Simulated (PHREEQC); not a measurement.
Dissolve 0.13 mol/kgw CuCl2, 0.011 mol/kgw HBF4 and 0.00091 mol/kgw H3BO3 at 20 °C. Closed to the air; pH follows from the charge balance.

Model: ion-association model, wateq4f.dat, run in PHREEQC.

Question: Give the saturation index SI = log(IAP/K) of Tenorite (CuO), CuF2:2H2O (CuF2:2H2O), before anything precipitates. Which could form?

Answer: Tenorite -5.17; CuF2:2H2O -3.83. All of them are undersaturated. (pH 2.07.)

Real BF4- forms and hydrolyses slowly; the run takes it at equilibrium.
